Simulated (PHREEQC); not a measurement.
PHREEQC input (ion-association model, wateq4f.dat):

```
SOLUTION 1
  temp 75
  units mol/kgw
  pH 7 charge
  S(6) 0.3209
  Mn(2) 0.028
  Mg 0.29
END
```

Output:

```
Initial solution 1.

-----------------------------Solution composition------------------------------

	Elements           Molality       Moles

	Mg                2.900e-01   2.900e-01
	Mn(2)             2.800e-02   2.800e-02
	S(6)              3.209e-01   3.209e-01

----------------------------Description of solution----------------------------

                                       pH  =   3.241      Charge balance
                                       pe  =   4.000
                        Activity of water  =   0.993
                 Ionic strength (mol/kgw)  =   3.266e-01
                       Mass of water (kg)  =   1.000e+00
                 Total alkalinity (eq/kg)  =  -5.800e-03
                       Temperature (°C)  =  75.00
                  Electrical balance (eq)  =   3.063e-13
 Percent error, 100*(Cat-|An|)/(Cat+|An|)  =   0.00
                               Iterations  =  39
                                  Total H  = 1.110182e+02
                                  Total O  = 5.678982e+01

----------------------------Distribution of species----------------------------

                                               Log       Log       Log    mole V
   Species          Molality    Activity  Molality  Activity     Gamma  cm³/mol

   H+              7.541e-04   5.748e-04    -3.123    -3.241    -0.118      0.00
   OH-             5.254e-10   3.372e-10    -9.279    -9.472    -0.193     (0)
   H2O             5.551e+01   9.931e-01     1.744    -0.003     0.000     18.48
H(0)          2.833e-18
   H2              1.416e-18   1.527e-18   -17.849   -17.816     0.033     (0)
Mg            2.900e-01
   MgSO4           2.188e-01   2.358e-01    -0.660    -0.627     0.033     (0)
   Mg+2            7.124e-02   1.957e-02    -1.147    -1.708    -0.561     (0)
   MgOH+           8.158e-09   5.867e-09    -8.088    -8.232    -0.143     (0)
Mn(2)         2.800e-02
   MnSO4           1.725e-02   1.860e-02    -1.763    -1.730     0.033     (0)
   Mn+2            1.075e-02   2.709e-03    -1.969    -2.567    -0.598     (0)
   MnOH+           5.761e-09   3.946e-09    -8.240    -8.404    -0.164     (0)
   Mn(OH)3-        3.233e-28   2.215e-28   -27.490   -27.655    -0.164     (0)
O(0)          0.000e+00
   O2              0.000e+00   0.000e+00   -42.967   -42.935     0.033     (0)
S(6)          3.209e-01
   MgSO4           2.188e-01   2.358e-01    -0.660    -0.627     0.033     (0)
   SO4-2           7.984e-02   1.706e-02    -1.098    -1.768    -0.670     (0)
   MnSO4           1.725e-02   1.860e-02    -1.763    -1.730     0.033     (0)
   HSO4-           5.046e-03   3.390e-03    -2.297    -2.470    -0.173     (0)

------------------------------Saturation indices-------------------------------

  Phase               SI** log IAP   log K(348 K,   1 atm)

  Birnessite      -25.21     18.39   43.60  MnO2
  Brucite          -9.22      4.77   13.99  Mg(OH)2
  Epsomite         -1.65     -3.50   -1.84  MgSO4:7H2O
  H2(g)           -14.48    -17.82   -3.34  H2
  H2O(g)           -0.41     -0.00    0.40  H2O
  Hausmannite     -24.23     26.21   50.44  Mn3O4
  Manganite       -14.19     11.15   25.34  MnOOH
  MnSO4            -5.37     -4.34    1.04  MnSO4
  Nsutite         -24.18     18.39   42.56  MnO2
  O2(g)           -39.84    -42.93   -3.10  O2
  Pyrochroite     -11.29      3.91   15.20  Mn(OH)2
  Pyrolusite      -16.14     18.39   34.53  MnO2

**For a gas, SI = log10(fugacity). Fugacity = pressure * phi / 1 atm.
  For ideal gases, phi = 1.
```

Precipitation was switched off in this run. Constants without temperature data keep their 25 °C values here. Rows of some solids may be left out of the saturation table. The pe isn't typed and stays at its default of 4, so the indices of metals, sulfur and redox gases mean little. Solids whose constants lack an enthalpy keep their 25 °C log K in the table.
